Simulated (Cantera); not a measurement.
Input: 1 mol Si, 7.1 mol HBr, at 1.00 bar.

These are equilibrium values from Cantera (NASA tables, ideal gas, pure condensed phases), not measurements of a reactor. Candidate condensed phases: Br₂, Si; 19 gas species. The tables' values for SiBr₃ are old estimates; treat these amounts as uncertain. Rates play no part.

log p: log10 of the partial pressure in bar; nothing condenses.

```csv
T (K),log p HBr,log p H₂,log p SiBr₄,log p SiBr₂,log p SiBr₃
998,-0.29,-0.48,-0.79,-6.25,-4.72
1048,-0.29,-0.49,-0.79,-5.56,-4.29
1098,-0.29,-0.49,-0.79,-4.93,-3.91
1148,-0.29,-0.49,-0.79,-4.36,-3.56
1198,-0.29,-0.49,-0.79,-3.84,-3.24
1248,-0.29,-0.49,-0.80,-3.37,-2.95
1298,-0.29,-0.49,-0.80,-2.94,-2.68
1348,-0.29,-0.50,-0.81,-2.55,-2.45
1398,-0.28,-0.51,-0.83,___,-2.24
1448,-0.27,-0.52,-0.86,-1.92,-2.07
1498,-0.26,-0.54,-0.91,-1.68,-1.94
1548,-0.25,-0.56,-0.97,-1.49,-1.84
1598,-0.23,-0.59,___,___,-1.77
1648,-0.22,-0.63,-1.15,-1.23,-1.73
```

Task: Fill in the missing entries.

Result: 
- 1398, log p SiBr₂: -2.21
- 1598, log p SiBr₄: -1.05
- 1598, log p SiBr₂: -1.34
